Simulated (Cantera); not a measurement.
Stirred combustor or abatement burner

A perfectly stirred reactor is fed with CH₄ : O₂ : N₂ : H₂O = 1 : 2.35 : 8.85 : 0.51 (molar parts), equivalence ratio 0.85, at 0.840 bar; it is adiabatic with a 700 K inlet, and is followed from long to short residence time, starting on the burning branch (τ in s: 0.17, 0.053, 0.016, 0.0051, 0.0016, 0.00049, 0.00015, 4.7e-05, 1.5e-05).

Cantera simulation using GRI-Mech 3.0 (53 species, 325 reactions); the numbers are that mechanism's predictions, not measurements.

```json
[
 {"τ (s)": "0.17", "T (K)": "2248", "x CH₄": "1.44e-6", "x O₂": "0.0278", "x C₂H₂": "3.84e-11", "x CO₂": "0.0738", "x CH₂O": "2.50e-7", "x H₂O₂": "1.14e-7"},
 {"τ (s)": "0.053", "T (K)": "2242", "x CH₄": "4.21e-6", "x O₂": "0.0287", "x C₂H₂": "2.88e-10", "x CO₂": "0.0732", "x CH₂O": "7.37e-7", "x H₂O₂": "1.16e-7"},
 {"τ (s)": "0.016", "T (K)": "2222", "x CH₄": "1.15e-5", "x O₂": "0.0298", "x C₂H₂": "1.58e-9", "x CO₂": "0.0716", "x CH₂O": "2.02e-6", "x H₂O₂": "1.21e-7"},
 {"τ (s)": "0.0051", "T (K)": "2178", "x CH₄": "2.73e-5", "x O₂": "0.0317", "x C₂H₂": "5.15e-9", "x CO₂": "0.0684", "x CH₂O": "4.64e-6", "x H₂O₂": "1.39e-7"},
 {"τ (s)": "0.0016", "T (K)": "2105", "x CH₄": "6.43e-5", "x O₂": "0.0345", "x C₂H₂": "1.44e-8", "x CO₂": "0.0636", "x CH₂O": "1.02e-5", "x H₂O₂": "1.87e-7"},
 {"τ (s)": "0.00049", "T (K)": "2010", "x CH₄": "0.000168", "x O₂": "0.0384", "x C₂H₂": "4.88e-8", "x CO₂": "0.0576", "x CH₂O": "2.38e-5", "x H₂O₂": "2.74e-7"},
 {"τ (s)": "0.00015", "T (K)": "1900", "x CH₄": "0.000530", "x O₂": "0.0443", "x C₂H₂": "2.67e-7", "x CO₂": "0.0492", "x CH₂O": "6.50e-5", "x H₂O₂": "4.17e-7"},
 {"τ (s)": "4.7e-5", "T (K)": "700", "x CH₄": "0.0787", "x O₂": "0.185", "x C₂H₂": "<1e-12", "x CO₂": "<1e-12", "x CH₂O": "<1e-12", "x H₂O₂": "<1e-12"},
 {"τ (s)": "1.5e-5", "T (K)": "700", "x CH₄": "0.0787", "x O₂": "0.185", "x C₂H₂": "<1e-12", "x CO₂": "<1e-12", "x CH₂O": "<1e-12", "x H₂O₂": "<1e-12"}
]
```
x: mole fraction; the columns are a selection and need not sum to one.
